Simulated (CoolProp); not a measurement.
The fluid at 293.15 K and 1.39 MPa (liquid) is heated at constant pressure to 370.3 K. The same conditions are run with several fluids, on thermodynamics alone (safety and materials aside).

Values from CoolProp's reference Helmholtz-energy equation of state of each fluid (n-octane: Beckmüller 2019; o-xylene: Zhou 2012; CF3OCH3 (HFE-143m): Akasaka 2012; cis-2-butene: Lemmon 2005; n-decane: Lemmon 2006).

```
fluid               heat (kJ/kg)  final phase  final density (kg/m³)
------------------  ------------  -----------  ---------------------
n-octane                     182       liquid                    640
o-xylene                     144       liquid                    815
CF3OCH3 (HFE-143m)           251          gas                   54.4
cis-2-butene                 188       liquid                    515
n-decane                     179       liquid                    671
```
